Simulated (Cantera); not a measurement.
**Reactions in the system Br-Ca-H-O**

Standard-state values (1 bar) from the NASA 1993 polynomials, evaluated with Cantera. Values are per mole of reaction as written; species without (g) are pure solids or liquids, kept so even where they would boil at 1 bar.

2 CaO + 2 HBr(g) = Br2(g) + H2O2(g) + 2 Ca

```csv
T (K),ΔH° (kJ),ΔS° (J/K),ΔG° (kJ),log10 K,condensed phases
300,1237.6,91.1,1210.3,-210.73,"CaO(s), Ca(s)"
1200,1249.0,95.4,1134.6,-49.39,"CaO(s), Ca(l)"
1225,1249.1,95.4,1132.2,-48.28,"CaO(s), Ca(l)"
1250,1249.1,95.5,1129.8,-47.21,"CaO(s), Ca(l)"
1275,1249.2,95.5,1127.4,-46.19,"CaO(s), Ca(l)"
1300,1249.3,95.6,1125.0,-45.20,"CaO(s), Ca(l)"
1325,1249.3,95.6,1122.6,-44.26,"CaO(s), Ca(l)"
1350,1249.4,95.7,1120.2,-43.34,"CaO(s), Ca(l)"
1375,1249.4,95.7,1117.8,-42.47,"CaO(s), Ca(l)"
```

H(g) + CaO = OH(g) + Ca

```
T (K)  ΔH° (kJ)  ΔS° (J/K)  ΔG° (kJ)  log10 K  condensed phases
-----  --------  ---------  --------  -------  ----------------
300       456.4       73.3     434.4   -75.64     CaO(s), Ca(s)
1200      456.2       67.3     375.4   -16.34     CaO(s), Ca(l)
1225      456.1       67.2     373.7   -15.94     CaO(s), Ca(l)
1250      455.9       67.1     372.1   -15.55     CaO(s), Ca(l)
1275      455.8       67.0     370.4   -15.17     CaO(s), Ca(l)
1300      455.6       66.8     368.7   -14.81     CaO(s), Ca(l)
1325      455.5       66.7     367.0   -14.47     CaO(s), Ca(l)
1350      455.3       66.6     365.4   -14.14     CaO(s), Ca(l)
1375      455.2       66.5     363.7   -13.82     CaO(s), Ca(l)
```

O2(g) + 2 CaBr2 = 2 CaO + 2 Br2(g)

```csv
T (K),ΔH° (kJ),ΔS° (J/K),ΔG° (kJ),log10 K,condensed phases
300,158.1,102.8,127.3,-22.16,"CaBr2(s), CaO(s)"
1200,70.9,7.9,61.4,-2.67,"CaBr2(l), CaO(s)"
1225,69.0,6.4,61.2,-2.61,"CaBr2(l), CaO(s)"
1250,67.1,4.8,61.1,-2.55,"CaBr2(l), CaO(s)"
1275,65.2,3.3,61.0,-2.50,"CaBr2(l), CaO(s)"
1300,63.3,1.9,60.9,-2.45,"CaBr2(l), CaO(s)"
1325,61.5,0.4,60.9,-2.40,"CaBr2(l), CaO(s)"
1350,59.6,-1.0,60.9,-2.36,"CaBr2(l), CaO(s)"
1375,57.7,-2.4,60.9,-2.32,"CaBr2(l), CaO(s)"
```

CaO + O(g) + 2 HBr(g) = H2O2(g) + CaBr2

| T (K) | ΔH° (kJ) | ΔS° (J/K) | ΔG° (kJ) | log10 K | condensed phases |
|---|---|---|---|---|---|
| 300 | -360.8 | -232.5 | -291.0 | 50.67 | CaO(s), CaBr2(s) |
| 1200 | -322.4 | -195.3 | -88.0 | 3.83 | CaO(s), CaBr2(l) |
| 1225 | -321.5 | -194.6 | -83.1 | 3.55 | CaO(s), CaBr2(l) |
| 1250 | -320.6 | -193.9 | -78.3 | 3.27 | CaO(s), CaBr2(l) |
| 1275 | -319.7 | -193.2 | -73.5 | 3.01 | CaO(s), CaBr2(l) |
| 1300 | -318.8 | -192.5 | -68.6 | 2.76 | CaO(s), CaBr2(l) |
| 1325 | -317.9 | -191.8 | -63.8 | 2.52 | CaO(s), CaBr2(l) |
| 1350 | -317.0 | -191.1 | -59.0 | 2.28 | CaO(s), CaBr2(l) |
| 1375 | -316.1 | -190.4 | -54.3 | 2.06 | CaO(s), CaBr2(l) |
